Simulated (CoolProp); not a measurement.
2000 sccm (0 °C, 1 atm) of nitrogen bubbles through liquid acetone at 295 K and leaves saturated at a total pressure of 0.0609 MPa (ideal gas phase). Each further row changes one setting.

Values from CoolProp's reference Helmholtz-energy equation of state, Lemmon 2006. It is a short technical equation, of lower accuracy than the large ones.

```json
[
 {"case": "as stated", "vapour pressure (kPa)": "26.8", "mole fraction of vapour": "0.440", "delivery (mg/min)": "4070", "delivery (sccm)": "1570", "change of delivery for a bath 1 K warmer (%)": "8.3"},
 {"case": "bath temperature 300 K", "vapour pressure (kPa)": "[?]", "mole fraction of vapour": "0.546", "delivery (mg/min)": "6240", "delivery (sccm)": "[?]", "change of delivery for a bath 1 K warmer (%)": "10"},
 {"case": "total pressure 0.122 MPa", "vapour pressure (kPa)": "26.8", "mole fraction of vapour": "[?]", "delivery (mg/min)": "1460", "delivery (sccm)": "562", "change of delivery for a bath 1 K warmer (%)": "[?]"}
]
```

Some entries are withheld; supply them.


- bath temperature 300 K, vapour pressure (kPa): 33.3
- bath temperature 300 K, delivery (sccm): 2410
- total pressure 0.122 MPa, mole fraction of vapour: 0.220
- total pressure 0.122 MPa, change of delivery for a bath 1 K warmer (%): 5.8
